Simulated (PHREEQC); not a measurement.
Part of a PHREEQC output (ion-association model, phreeqc.dat) (species under 1e-09 mol/kgw left out):

```
Initial solution 1.

-----------------------------Solution composition------------------------------

	Elements           Molality       Moles

	F                 7.300e-05   7.300e-05
	K                 7.300e-05   7.300e-05
	P                 1.900e-04   1.900e-04

----------------------------Description of solution----------------------------

                                       pH  =   3.826      Charge balance
                                       pe  =   4.000
    Specific Conductance (µS/cm,  85°C)  = 176
                        Density (g/cm³)  =   0.96862
                               Volume (L)  =   1.03242
                        Activity of water  =   1.000
                 Ionic strength (mol/kgw)  =   2.254e-04
                       Mass of water (kg)  =   1.000e+00
                 Total alkalinity (eq/kg)  =  -1.900e-04
                       Temperature (°C)  =  85.00
                  Electrical balance (eq)  =  -1.221e-13
 Percent error, 100*(Cat-|An|)/(Cat+|An|)  =  -0.00
                               Iterations  =   7
                                  Total H  = 1.110130e+02
                                  Total O  = 5.550698e+01

----------------------------Distribution of species----------------------------

                                               Log       Log       Log    mole V
   Species          Molality    Activity  Molality  Activity     Gamma  cm³/mol

   H+              1.523e-04   1.494e-04    -3.817    -3.826    -0.008      0.00
   OH-             2.186e-09   2.143e-09    -8.660    -8.669    -0.009     -4.95
   H2O             5.551e+01   1.000e+00     1.744    -0.000     0.000     18.60
F             7.300e-05
   F-              4.235e-05   4.152e-05    -4.373    -4.382    -0.009     -3.01
   HF              3.064e-05   3.065e-05    -4.514    -4.514     0.000     13.97
   HF2-            5.473e-09   5.367e-09    -8.262    -8.270    -0.009     22.08
K             7.300e-05
   K+              7.300e-05   7.158e-05    -4.137    -4.145    -0.009      9.93
P             1.900e-04
   H2PO4-          1.827e-04   1.792e-04    -3.738    -3.747    -0.008     31.04
   H3PO4           7.152e-06   7.152e-06    -5.146    -5.146     0.000     49.16
   HPO4-2          1.065e-07   9.852e-08    -6.973    -7.006    -0.034      1.98

------------------------------Saturation indices-------------------------------

  Phase               SI** log IAP   log K(358 K,   1 atm)

  H2(g)           -15.89    -19.02   -3.12  H2
  H2O(g)           -0.25     -0.00    0.25  H2O
  O2(g)           -35.12    -38.23   -3.11  O2

**For a gas, SI = log10(fugacity). Fugacity = pressure * phi / 1 atm.
  For ideal gases, phi = 1.
```

**Question.** What share of the F does its main species hold, and what mean charge does dissolved F carry?

**Answer.** F- holds 58 % of the F; over all its species the charge per F is -0.58.

No solid was allowed to form. Complexes and solids missing from the database can't appear. At this temperature some constants are extrapolated from 25 °C, and those without enthalpy data are left unchanged. Rows of some solids may be left out of the saturation table. The pe isn't typed and stays at its default of 4, so the indices of metals, sulfur and redox gases mean little. Solids whose constants lack an enthalpy keep their 25 °C log K in the table.
